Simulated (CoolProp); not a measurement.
A single-stage vapour-compression cycle with the fluid: evaporating at 301.15 K (dew point), condensing at 354.15 K (bubble point), superheat 10 K, subcooling 0 K, compressor efficiency 0.65, no pressure losses. The same conditions are run with several fluids, on thermodynamics alone (safety and materials aside).

Values from CoolProp's reference Helmholtz-energy equation of state of each fluid (CF3OCH3 (HFE-143m): Akasaka 2012; R113: Marx 1992; R1234ze(Z): Akasaka 2019; n-butane: Bücker 2006; hydrogen sulfide: Lemmon 2006; c-C4F8 (RC318): Platzer 1990). The equations of Platzer and Polt are older, rougher fits.

```json
[
 {"fluid": "CF3OCH3 (HFE-143m)", "cooling COP": "2.33", "pressure ratio": "3.61", "discharge temperature (K)": "374.2", "refrigerating effect (kJ/kg)": "99.2", "volumetric capacity (kJ/m³)": "2800"},
 {"fluid": "R113", "cooling COP": "2.95", "pressure ratio": "5.40", "discharge temperature (K)": "367.8", "refrigerating effect (kJ/kg)": "107", "volumetric capacity (kJ/m³)": "398"},
 {"fluid": "R1234ze(Z)", "cooling COP": "2.84", "pressure ratio": "4.47", "discharge temperature (K)": "377.0", "refrigerating effect (kJ/kg)": "141", "volumetric capacity (kJ/m³)": "1310"},
 {"fluid": "n-butane", "cooling COP": "2.74", "pressure ratio": "3.87", "discharge temperature (K)": "368.0", "refrigerating effect (kJ/kg)": "237", "volumetric capacity (kJ/m³)": "1530"},
 {"fluid": "hydrogen sulfide", "cooling COP": "2.35", "pressure ratio": "2.98", "discharge temperature (K)": "442.8", "refrigerating effect (kJ/kg)": "283", "volumetric capacity (kJ/m³)": "9720"},
 {"fluid": "c-C4F8 (RC318)", "cooling COP": "2.04", "pressure ratio": "4.00", "discharge temperature (K)": "354.1", "refrigerating effect (kJ/kg)": "47.3", "volumetric capacity (kJ/m³)": "1390"}
]
```

The compression ends wet for: c-C4F8 (RC318).
